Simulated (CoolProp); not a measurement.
The fluid at 293.15 K and 0.428 MPa (liquid) is heated at constant pressure to 474.1 K. The same conditions are run with several fluids, on thermodynamics alone (safety and materials aside).

Values from CoolProp's reference Helmholtz-energy equation of state of each fluid (n-butane: Bücker 2006; diethyl ether: Thol 2014; trans-2-butene: Lemmon 2005; tetradecamethylhexasiloxane (MD4M): Thol 2019; water: Wagner 2002).

```csv
fluid,heat (kJ/kg),final phase,final density (kg/m³)
n-butane,744,gas,6.48
diethyl ether,711,gas,8.37
trans-2-butene,730,gas,6.26
tetradecamethylhexasiloxane (MD4M),344,liquid,711
water,2780,gas,2.00
```
